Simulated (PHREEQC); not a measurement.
Consider water at 53 °C with 10 mmol/kgw TMAH and 0.87 mmol/kgw Na3PO4. Closed to the air; pH follows from the charge balance.

The numbers come from PHREEQC with the ion-association model, wateq4f.dat.

Each row changes one thing in this solution. This is a speciation only: nothing precipitates in the calculation.

| case | pH | ionic strength (mol/kgw) | HPO4-2 (mol/kgw) | PO4-3 (mol/kgw) | NaHPO4- (mol/kgw) | H2PO4- (mol/kgw) |
|---|---|---|---|---|---|---|
| as made | 11.18 | 0.0138 | 0.000719 | 0.000149 | 2.24e-6 | 4.65e-8 |
| 0.0024 mol/kgw CO2 added | 10.93 | 0.0155 | 0.000773 | 9.45e-5 | 2.18e-6 | 8.55e-8 |
| TMAH replaced by (CH3)4NF at the same molality | 10.08 | 0.0135 | 0.000853 | 1.40e-5 | 2.66e-6 | 6.92e-7 |
| temperature from 53 to 15 °C | 12.31 | 0.0145 | 0.000372 | 0.000497 | 1.19e-6 | 2.20e-9 |
| Na3PO4 from 0.00087 to 0.00174 mol/kgw | 11.20 | 0.0176 | 0.00141 | 0.000325 | 8.31e-6 | 8.34e-8 |

(CH3)4N+ isn't in the database: it is added as a free cation with an ion size of 4 Å. H3PO4, which wateq4f.dat lacks, is added to it with the constant of phreeqc.dat. Constants without temperature data keep their 25 °C values here.
